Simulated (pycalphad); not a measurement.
**Invariant reactions of Al-Ti**

Source of the numbers: pycalphad with the COST 507 light-alloy database (1999); pressure 1 atm. These are 1990s assessments: newer ones move some temperatures and phases. Kinetics are ignored, which matters at the lower temperatures.

```tsv
type	reaction on cooling	T (°C)	Ti in phase 1 (at.%)	Ti in phase 2 (at.%)	Ti in phase 3 (at.%)
peritectic	LIQUID + BCC_A2 → HCP_A3	1502.7	49.1	54.0	55.5
peritectic	LIQUID + HCP_A3 → ALTI	1443.5	43.6	45.9	49.8
eutectic	LIQUID → AL3M_D022 + AL11TI5	1372.8	27.6	28.4	32.0
eutectoid	HCP_A3 → ALTI + ALM_D019	1126.2	51.6	59.3	60.3
eutectoid	AL11TI5 → AL3M_D022 + AL2TI	995.9	25.4	32.0	33.3
peritectic	LIQUID + AL3M_D022 → FCC_A1	664.9	0.07	0.74	25.0
```

Phases 1 to 3 are ordered by rising Ti content. The map covers 227 °C to 2327 °C; reactions that its mapper missed or could not classify are not listed.

Database names, with the compositions (at.%) that they take in these runs: ALTI: Al 48-62 Ti 38-52; AL3M_D022: Al 73-75 Ti 25-27; AL11TI5: Al 68 Ti 32; AL2TI: Al 67 Ti 33; ALM_D019: Ti 60-79 Al 21-40. FCC_A1 is fcc; BCC_A2 is bcc; HCP_A3 is hcp.
